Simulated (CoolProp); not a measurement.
A simple Rankine cycle with isopentane: condensing at 322.15 K, boiler at 1.63 MPa, turbine inlet 455.2 K, turbine efficiency 0.7, pump efficiency 0.8, no recuperator. Each further row changes one setting.

Computed with CoolProp (reference Helmholtz-energy equation of state, Lemmon 2006). It is a short technical equation, of lower accuracy than the large ones.

```json
[
 {"case": "as stated", "thermal efficiency (%)": "?", "net work (kJ/kg)": "62.4", "heat in (kJ/kg)": "571", "turbine exit temperature (K)": "412.5", "volume ratio over the turbine": "8.99"},
 {"case": "turbine inlet 475.2 K", "thermal efficiency (%)": "10.7", "net work (kJ/kg)": "66.7", "heat in (kJ/kg)": "?", "turbine exit temperature (K)": "434.0", "volume ratio over the turbine": "8.74"},
 {"case": "condensing temperature 314.15 K", "thermal efficiency (%)": "11.8", "net work (kJ/kg)": "69.9", "heat in (kJ/kg)": "590", "turbine exit temperature (K)": "?", "volume ratio over the turbine": "11.4"},
 {"case": "boiler pressure 1.14 MPa", "thermal efficiency (%)": "9.3", "net work (kJ/kg)": "54.6", "heat in (kJ/kg)": "584", "turbine exit temperature (K)": "422.1", "volume ratio over the turbine": "5.94"},
 {"case": "turbine efficiency 0.6", "thermal efficiency (%)": "9.3", "net work (kJ/kg)": "53.0", "heat in (kJ/kg)": "571", "turbine exit temperature (K)": "416.7", "volume ratio over the turbine": "9.09"}
]
```

Q: What belongs in the gaps?

A: 
- as stated, thermal efficiency (%): 10.9
- turbine inlet 475.2 K, heat in (kJ/kg): 623
- condensing temperature 314.15 K, turbine exit temperature (K): 408.6
